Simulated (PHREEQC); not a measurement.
PHREEQC input (ion-association model, phreeqc.dat):

```
SOLUTION 1
  temp 73
  units mmol/kgw
  pH 7 charge
  N(5) 20
  Cu(2) 10
END
```

Output (species under 1e-12 mol/kgw left out):

```
Initial solution 1.

-----------------------------Solution composition------------------------------

	Elements           Molality       Moles

	Cu(2)             1.000e-02   1.000e-02
	N(5)              2.000e-02   2.000e-02

----------------------------Description of solution----------------------------

                                       pH  =   4.202      Charge balance
                                       pe  =   4.000
    Specific Conductance (µS/cm,  73°C)  = 4908
                        Density (g/cm³)  =   0.97750
                               Volume (L)  =   1.02494
                        Activity of water  =   0.999
                 Ionic strength (mol/kgw)  =   2.996e-02
                       Mass of water (kg)  =   1.000e+00
                 Total alkalinity (eq/kg)  =   6.834e-18
                       Temperature (°C)  =  73.00
                  Electrical balance (eq)  =   5.418e-18
 Percent error, 100*(Cat-|An|)/(Cat+|An|)  =   0.00
                               Iterations  =   7
                                  Total H  = 1.110126e+02
                                  Total O  = 5.556629e+01

----------------------------Distribution of species----------------------------

                                               Log       Log       Log    mole V
   Species          Molality    Activity  Molality  Activity     Gamma  cm³/mol

   H+              7.282e-05   6.287e-05    -4.138    -4.202    -0.064      0.00
   OH-             3.576e-09   2.969e-09    -8.447    -8.527    -0.081     -4.11
   H2O             5.551e+01   9.995e-01     1.744    -0.000     0.000     18.46
Cu(2)         1.000e-02
   Cu+2            9.927e-03   5.112e-03    -2.003    -2.291    -0.288    -27.40
   Cu2(OH)2+2      3.590e-05   1.752e-05    -4.445    -4.756    -0.311     (0)
   CuOH+           9.745e-07   8.127e-07    -6.011    -6.090    -0.079     (0)
   Cu(OH)2         2.681e-08   2.699e-08    -7.572    -7.569     0.003     (0)
N(5)          2.000e-02
   NO3-            2.000e-02   1.653e-02    -1.699    -1.782    -0.083     32.15

------------------------------Saturation indices-------------------------------

  Phase               SI** log IAP   log K(346 K,   1 atm)

  H2(g)           -16.60    -19.73   -3.13  H2
  H2O(g)           -0.46     -0.00    0.46  H2O
  O2(g)           -36.48    -39.57   -3.09  O2

**For a gas, SI = log10(fugacity). Fugacity = pressure * phi / 1 atm.
  For ideal gases, phi = 1.
```

This is a speciation only: nothing precipitates in the calculation. At this temperature some constants are extrapolated from 25 °C, and those without enthalpy data are left unchanged. Rows of some solids may be left out of the saturation table. The pe isn't typed and stays at its default of 4, so the indices of metals, sulfur and redox gases mean little. Solids whose constants lack an enthalpy keep their 25 °C log K in the table.
